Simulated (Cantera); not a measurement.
Charge: 1 mol C2H4, 0.047 mol O2, 13 mol N2, at 600 K and 0.100 bar.

These are equilibrium values from Cantera (NASA tables, ideal gas, pure condensed phases), not measurements of a reactor. Candidate condensed phases: C, C6H6, C7H8, C8H18, H2O; 136 gas species. Rates play no part.

Base state: N2 0.897, H2 0.0612, CH4 0.0353, H2O 0.00616, CO2 0.000140, NH3 5.96e-5, CO 4.94e-5 (mole fractions); condensed: C(graphite).

### Question
What changes in the equilibrium state with this change: C2H4 replaced by toluene?

### Answer
```
species             before     after
----------------  --------  --------
N2                   0.897     0.825
H2                  0.0612    0.0911
CH4                 0.0353    0.0783
CO2               0.000140   5.66e-5
NH3                5.96e-5  0.000104
CO                 4.94e-5   3.13e-5
H2O                0.00616   0.00582
C(graphite), mol      1.49      5.76
```
